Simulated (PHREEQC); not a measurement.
Dissolve 0.035 mol/kgw HF, 0.011 mol/kgw H2SiF6, 4.7e-05 mol/kgw HBF4 and 0.0032 mol/kgw HNO3 at 25 °C. Closed to the air; pH follows from the charge balance.

Computed with PHREEQC (ion-association model, phreeqc.dat).

**Question.** Give the saturation index SI = log(IAP/K) of SiO2(a) (SiO2), Quartz (SiO2), Chalcedony (SiO2), before anything precipitates. Which could form?

**Answer.** SiO2(a) -5.12; Quartz -3.85; Chalcedony -4.28. All of them are undersaturated. (pH 1.64.)

SiF6-2 is the database's only silicon fluoride. Real BF4- forms and hydrolyses slowly; the run takes it at equilibrium.

A positive SI says that a solid can form, not how fast.
